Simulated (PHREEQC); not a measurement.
KOH is added in steps, without added water, to 1 kg of water holding 0.2 mol/kgw H2SO4, 0.0052 mol/kgw Al2(SO4)3 and 0.00051 mol/kgw MgSO4, at 25 °C. O2 is buffered at 0.21 atm. The system is closed to CO2. Nothing may precipitate in this run.

Base run: PHREEQC, ion-association model, wateq4f.dat. Each further column changes one thing. The table gives pH.

```
KOH added (mol)   base  metal-ligand complexes left out  Davies equation for every ion  Debye-Hückel limiting law
---------------  -----  -------------------------------  -----------------------------  -------------------------
0                 0.76                              [?]                           0.79                       0.89
0.048             0.84                             0.87                           0.87                       0.96
0.096             0.95                             0.98                           0.97                        [?]
0.168             1.13                              [?]                           1.16                        [?]
0.216             1.28                              [?]                           1.31                       1.28
0.264             1.47                             1.55                           1.50                        [?]
0.312             1.71                             1.81                           1.74                       1.62
0.384             2.52                             2.64                           2.56                       2.37
0.432             6.47                             6.38                           6.49                       6.66
0.48             12.38                            12.36                          12.45                        [?]
```

**Question.** Fill in the missing entries.

**Answer.** 
- 0, metal-ligand complexes left out: 0.77
- 0.096, Debye-Hückel limiting law: 1.03
- 0.168, metal-ligand complexes left out: 1.18
- 0.168, Debye-Hückel limiting law: 1.17
- 0.216, metal-ligand complexes left out: 1.35
- 0.264, Debye-Hückel limiting law: 1.42
- 0.48, Debye-Hückel limiting law: 12.17

In at least one series the solution becomes supersaturated in solids that the run did not let form, among them Brucite, Boehmite, Basaluminite.
